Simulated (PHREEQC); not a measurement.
0.65 mol of Quartz (SiO2) reacts with 1 kg of water at 60 °C by the database's rate law, with 6.7 m² per mol, salt factor 1. Oxygen alone is held at its pressure in air (log pO2 = -0.68). CO2 from the air is kept out. Precipitation was switched off in this run.

Base run: PHREEQC, ion-association model, phreeqc.dat. Each further column changes one thing. The table gives pH.

```tsv
time (s)	base	surface area ten times larger	temperature from 60 to 75 °C
100000	6.51	6.50	6.34
251000	6.51	6.50	6.34
398000	6.51	6.49	6.34
631000	6.51	6.49	6.34
1580000	6.50	6.46	6.33
3980000	6.49	6.42	6.31
6310000	6.49	6.39	6.30
1.00e7	6.48	6.37	6.28
2.51e7	6.44	6.34	6.23
6.31e7	6.39	6.33	6.19
1.00e8	6.37	6.33	6.18
```

Away from 25 °C the constants follow the database's enthalpies or fits; those with neither stay at their 25 °C values.
